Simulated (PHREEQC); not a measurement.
Solution (25 °C): 26.5 mmol/kgw H3PO4, 75 mmol/kgw Na2CO3 and 65 mmol/kgw KCl. Closed to the air; pH follows from the charge balance.

Equilibrium calculation in PHREEQC: ion-association model, wateq4f.dat.

### Question
The ionic strength comes out as 0.238 mol/kgw. What activity coefficients do Na+, K+, NaHPO4-, CO3-2, Cl- get?

### Answer
Na+ 0.73, K+ 0.70, NaHPO4- 0.74, CO3-2 0.29, Cl- 0.70.

Precipitation was switched off in this run. Species that the database lacks are ignored. H3PO4, which wateq4f.dat lacks, is added to it with the constant of phreeqc.dat.
